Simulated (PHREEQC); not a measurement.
Part of a PHREEQC output (ion-association model, wateq4f.dat) (species under 1e-09 mol/kgw left out):

```
Initial solution 1.

-----------------------------Solution composition------------------------------

	Elements           Molality       Moles

	C(4)              1.500e-05   1.500e-05
	Cl                3.100e-04   3.100e-04
	Fe(3)             6.000e-03   6.000e-03
	N(-3)             1.500e-05   1.500e-05
	S(6)              9.000e-03   9.000e-03
	Tma               3.100e-04   3.100e-04

----------------------------Description of solution----------------------------

                                       pH  =   2.921      Charge balance
                                       pe  =   4.000
                        Activity of water  =   1.000
                 Ionic strength (mol/kgw)  =   1.638e-02
                       Mass of water (kg)  =   1.000e+00
                 Total alkalinity (eq/kg)  =  -1.199e-02
                       Total CO2 (mol/kg)  =   1.500e-05
                       Temperature (°C)  =  25.00
                  Electrical balance (eq)  =   5.885e-15
 Percent error, 100*(Cat-|An|)/(Cat+|An|)  =   0.00
                               Iterations  =  13
                                  Total H  = 1.110159e+02
                                  Total O  = 5.554396e+01

----------------------------Distribution of species----------------------------

                                               Log       Log       Log    mole V
   Species          Molality    Activity  Molality  Activity     Gamma  cm³/mol

   H+              1.338e-03   1.200e-03    -2.873    -2.921    -0.047      0.00
   H2O             5.551e+01   9.998e-01     1.744    -0.000     0.000     18.07
C(4)          1.500e-05
   CO2             1.499e-05   1.505e-05    -4.824    -4.822     0.002     (0)
   HCO3-           6.304e-09   5.577e-09    -8.200    -8.254    -0.053     (0)
Cl            3.100e-04
   Cl-             3.084e-04   2.706e-04    -3.511    -3.568    -0.057     (0)
   FeCl+2          1.643e-06   1.000e-06    -5.784    -6.000    -0.216     (0)
   FeCl2+          1.373e-09   1.209e-09    -8.862    -8.918    -0.055     (0)
Fe(3)         6.000e-03
   FeSO4+          3.932e-03   3.472e-03    -2.405    -2.459    -0.054     (0)
   FeOH+2          1.082e-03   6.582e-04    -2.966    -3.182    -0.216     (0)
   Fe+3            3.265e-04   1.224e-04    -3.486    -3.912    -0.426     (0)
   Fe(SO4)2-       2.234e-04   1.966e-04    -3.651    -3.706    -0.055     (0)
   Fe(OH)2+        2.053e-04   1.816e-04    -3.688    -3.741    -0.053     (0)
   Fe2(OH)2+4      8.965e-05   1.166e-05    -4.047    -4.933    -0.886     (0)
   FeHSO4+2        1.858e-05   1.116e-05    -4.731    -4.952    -0.221     (0)
   Fe3(OH)4+5      1.071e-05   4.424e-07    -4.970    -6.354    -1.384     (0)
   FeCl+2          1.643e-06   1.000e-06    -5.784    -6.000    -0.216     (0)
   Fe(OH)3         1.942e-08   1.949e-08    -7.712    -7.710     0.002     (0)
   FeCl2+          1.373e-09   1.209e-09    -8.862    -8.918    -0.055     (0)
N(-3)         1.500e-05
   NH4+            1.452e-05   1.278e-05    -4.838    -4.893    -0.055     (0)
   NH4SO4-         4.825e-07   4.261e-07    -6.317    -6.370    -0.054     (0)
S(6)          9.000e-03
   SO4-2           4.260e-03   2.588e-03    -2.371    -2.587    -0.216     (0)
   FeSO4+          3.932e-03   3.472e-03    -2.405    -2.459    -0.054     (0)
   HSO4-           3.426e-04   3.020e-04    -3.465    -3.520    -0.055     (0)
   Fe(SO4)2-       2.234e-04   1.966e-04    -3.651    -3.706    -0.055     (0)
   FeHSO4+2        1.858e-05   1.116e-05    -4.731    -4.952    -0.221     (0)
   NH4SO4-         4.825e-07   4.261e-07    -6.317    -6.370    -0.054     (0)
Tma           3.100e-04
   Tma+            3.100e-04   2.726e-04    -3.509    -3.565    -0.056     (0)

------------------------------Saturation indices-------------------------------

  Phase               SI** log IAP   log K(298 K,   1 atm)

  CO2(g)           -3.35     -4.82   -1.47  CO2
  Fe(OH)2.7Cl.3     5.94      2.90   -3.04  Fe(OH)2.7Cl0.3
  Fe(OH)3(a)       -0.04      4.85    4.89  Fe(OH)3
  Goethite          5.85      4.85   -1.00  FeOOH
  H2(g)           -13.84    -16.99   -3.15  H2
  H2O(g)           -1.51     -0.00    1.51  H2O
  Hematite         13.71      9.70   -4.01  Fe2O3
  JarositeH         3.08     -2.31   -5.39  (H3O)Fe3(SO4)2(OH)6
  Maghemite         3.31      9.70    6.39  Fe2O3
  NH3(g)          -12.99    -11.22    1.77  NH3
  O2(g)           -55.50    -58.40   -2.89  O2

**For a gas, SI = log10(fugacity). Fugacity = pressure * phi / 1 atm.
  For ideal gases, phi = 1.
```

**Question.** What share of the S does its main species hold, and what mean charge does dissolved S carry?

**Answer.** SO4-2 holds 47 % of the S; over all its species the charge per S is -0.57.

No solid was allowed to form. Examples of supersaturated solids here: Hematite (slow to form), Goethite (slow to form). Others may be too. (CH3)4N+ isn't in the database: it is added as a free cation with an ion size of 4 Å. Rows of some solids may be left out of the saturation table. The pe isn't typed and stays at its default of 4, so the indices of metals, sulfur and redox gases mean little.
